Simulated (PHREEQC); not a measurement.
Part of a PHREEQC output (ion-association model, wateq4f.dat) (species under 1e-09 mol/kgw left out):

```
Initial solution 1.

-----------------------------Solution composition------------------------------

	Elements           Molality       Moles

	Cu(2)             1.600e-04   1.600e-04
	S(6)              3.116e-02   3.116e-02

----------------------------Description of solution----------------------------

                                       pH  =   1.444      Charge balance
                                       pe  =   4.000
                        Activity of water  =   0.999
                 Ionic strength (mol/kgw)  =   5.387e-02
                       Mass of water (kg)  =   1.000e+00
                 Total alkalinity (eq/kg)  =  -6.200e-02
                       Temperature (°C)  =  20.00
                  Electrical balance (eq)  =   1.961e-13
 Percent error, 100*(Cat-|An|)/(Cat+|An|)  =   0.00
                               Iterations  =   9
                                  Total H  = 1.110744e+02
                                  Total O  = 5.563086e+01

----------------------------Distribution of species----------------------------

                                               Log       Log       Log    mole V
   Species          Molality    Activity  Molality  Activity     Gamma  cm³/mol

   H+              4.222e-02   3.596e-02    -1.375    -1.444    -0.070      0.00
   H2O             5.551e+01   9.988e-01     1.744    -0.001     0.000     18.05
Cu(2)         1.600e-04
   Cu+2            1.083e-04   5.156e-05    -3.965    -4.288    -0.322     (0)
   CuSO4           5.168e-05   5.233e-05    -4.287    -4.281     0.005     (0)
S(6)          3.116e-02
   HSO4-           1.978e-02   1.618e-02    -1.704    -1.791    -0.087     (0)
   SO4-2           1.132e-02   5.149e-03    -1.946    -2.288    -0.342     (0)
   CuSO4           5.168e-05   5.233e-05    -4.287    -4.281     0.005     (0)

------------------------------Saturation indices-------------------------------

  Phase               SI** log IAP   log K(293 K,   1 atm)

  Antlerite       -17.67     -9.38    8.29  Cu3(OH)4SO4
  Brochantite     -26.12    -10.78   15.34  Cu4(OH)6SO4
  Chalcanthite     -3.92     -6.58   -2.66  CuSO4:5H2O
  Cu(OH)2         -10.23     -1.40    8.83  Cu(OH)2
  CuOCuSO4        -19.95     -7.98   11.97  CuO:CuSO4
  CuSO4            -9.81     -6.58    3.24  CuSO4
  H2(g)           -10.89    -14.02   -3.13  H2
  H2O(g)           -1.64     -0.00    1.64  H2O
  Langite         -28.06    -10.78   17.29  Cu4(OH)6SO4:H2O
  O2(g)           -63.14    -65.99   -2.85  O2
  Tenorite         -9.21     -1.40    7.81  CuO

**For a gas, SI = log10(fugacity). Fugacity = pressure * phi / 1 atm.
  For ideal gases, phi = 1.
```

Q: What share of the S does its main species hold, and what mean charge does dissolved S carry?

A: HSO4- holds 63 % of the S; over all its species the charge per S is -1.36.

No solid was allowed to form. Species that the database lacks are ignored. Rows of some solids may be left out of the saturation table. The pe isn't typed and stays at its default of 4, so the indices of metals, sulfur and redox gases mean little.
